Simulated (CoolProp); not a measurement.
A single-stage vapour-compression cycle with R1234ze(E): evaporating at 222.15 K (dew point), condensing at 284.15 K (bubble point), superheat 10 K, subcooling 0 K, compressor efficiency 0.75, no pressure losses. Each further row changes one setting.

Values from CoolProp's reference Helmholtz-energy equation of state, Thol 2016.

| case | cooling COP | pressure ratio | discharge temperature (K) | refrigerating effect (kJ/kg) | volumetric capacity (kJ/m³) |
|---|---|---|---|---|---|
| as stated | 2.03 | 16.2 | 320.1 | 141 | 166 |
| evaporating temperature 227.15 K | 2.32 | … | 316.5 | 145 | 224 |
| condensing temperature 279.15 K | 2.28 | 13.6 | … | 148 | 174 |
| subcooling 5 K | … | 16.2 | 320.1 | 148 | 174 |
| superheat 20 K | … | 16.2 | 331.4 | … | … |
| compressor efficiency 0.65 | 1.76 | 16.2 | … | 141 | 166 |

Q: What belongs in the gaps?

A: 
- evaporating temperature 227.15 K, pressure ratio: 12.1
- condensing temperature 279.15 K, discharge temperature (K): 314.2
- subcooling 5 K, cooling COP: 2.13
- superheat 20 K, cooling COP: 2.05
- superheat 20 K, refrigerating effect (kJ/kg): 149
- superheat 20 K, volumetric capacity (kJ/m³): 168
- compressor efficiency 0.65, discharge temperature (K): 331.2
